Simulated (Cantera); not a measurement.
An isothermal, constant-pressure homogeneous reactor starts with 2.58 % C2H6, 2.00 % O2, 95.4 % N2, equivalence ratio 4.5, at 1125 K and 100000 Pa.

Detailed kinetics in Cantera: GRI-Mech 3.0 (53 species, 325 reactions). The temperature is held fixed by assumption; the heat of reaction is taken as removed at once.

**Question.** Predict: x(C2H6) at 1.00 s; x(O2) at 1.00 s; x(CO) at 1.00 s; x(CH3) at 1.00 s; x(H2) at 1.00 s.

**Answer.** 
```json
{
  "x(C2H6) at 1.00 s": "0.000101 (gas-phase equilibrium 7.89e-7)",
  "x(O2) at 1.00 s": "2.55e-6 (gas-phase equilibrium <1e-12)",
  "x(CO) at 1.00 s": "0.0186 (gas-phase equilibrium 0.0378)",
  "x(CH3) at 1.00 s": "2.94e-7 (gas-phase equilibrium 3.39e-8)",
  "x(H2) at 1.00 s": "0.0230 (gas-phase equilibrium 0.0532)"
}
```
